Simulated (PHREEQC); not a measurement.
Part of a PHREEQC output (ion-association model, phreeqc.dat) (species under 1e-09 mol/kgw left out):

```
Initial solution 1.

-----------------------------Solution composition------------------------------

	Elements           Molality       Moles

	C(4)              1.072e-05   1.072e-05  Equilibrium with CO2(g)
	F                 6.000e-02   6.000e-02
	N(-3)             1.500e-02   1.500e-02
	Si                1.000e-03   1.000e-03

----------------------------Description of solution----------------------------

                                       pH  =   2.678      Charge balance
                                       pe  =   4.000
    Specific Conductance (µS/cm,  25°C)  = 2440
                        Density (g/cm³)  =   0.99772
                               Volume (L)  =   1.00376
                        Activity of water  =   0.999
                 Ionic strength (mol/kgw)  =   1.835e-02
                       Mass of water (kg)  =   1.000e+00
                 Total alkalinity (eq/kg)  =  -4.500e-02
                       Total CO2 (mol/kg)  =   1.072e-05
                       Temperature (°C)  =  25.00
                  Electrical balance (eq)  =  -1.171e-17
 Percent error, 100*(Cat-|An|)/(Cat+|An|)  =  -0.00
                               Iterations  =  11
                                  Total H  = 1.111134e+02
                                  Total O  = 5.550624e+01

----------------------------Distribution of species----------------------------

                                               Log       Log       Log    mole V
   Species          Molality    Activity  Molality  Activity     Gamma  cm³/mol

   H+              2.352e-03   2.099e-03    -2.629    -2.678    -0.049      0.00
   H2O             5.551e+01   9.988e-01     1.744    -0.001     0.000     18.07
C(4)          1.072e-05
   CO2             1.072e-05   1.076e-05    -4.970    -4.968     0.002     34.43
   HCO3-           2.589e-09   2.277e-09    -8.587    -8.643    -0.056     24.82
F             6.000e-02
   HF              3.675e-02   3.691e-02    -1.435    -1.433     0.002     12.50
   F-              1.345e-02   1.172e-02    -1.871    -1.931    -0.060     -1.22
   HF2-            1.898e-03   1.660e-03    -2.722    -2.780    -0.058     22.16
   SiF6-2          1.000e-03   5.942e-04    -3.000    -3.226    -0.226     42.96
N(-3)         1.500e-02
   NH4+            1.500e-02   1.300e-02    -1.824    -1.886    -0.062     18.05
   NH3             3.514e-09   3.529e-09    -8.454    -8.452     0.002     24.42
Si            1.000e-03
   SiF6-2          1.000e-03   5.942e-04    -3.000    -3.226    -0.226     42.96

------------------------------Saturation indices-------------------------------

  Phase               SI** log IAP   log K(298 K,   1 atm)

  Chalcedony       -7.56    -11.11   -3.55  SiO2
  CO2(g)           -3.50     -4.97   -1.47  CO2	 Pressure   0.0 atm, phi 1.000
  H2(g)           -13.40    -16.51   -3.10  H2
  H2O(g)           -1.50     -0.00    1.50  H2O
  NH3(g)          -10.25     -8.45    1.80  NH3
  O2(g)           -56.48    -59.37   -2.89  O2
  Quartz           -7.13    -11.11   -3.98  SiO2
  SiO2(a)          -8.40    -11.11   -2.71  SiO2

**For a gas, SI = log10(fugacity). Fugacity = pressure * phi / 1 atm.
  For ideal gases, phi = 1.
```

Question: What share of the F does its main species hold, and what mean charge does dissolved F carry?

Answer: HF holds 61 % of the F; over all its species the charge per F is -0.29.

This is a speciation only: nothing precipitates in the calculation. Species that the database lacks are ignored. SiF6-2 is the database's only silicon fluoride. Rows of some solids may be left out of the saturation table. The pe isn't typed and stays at its default of 4, so the indices of metals, sulfur and redox gases mean little. The printed conductance leaves out ions that have no diffusion coefficient in the database.
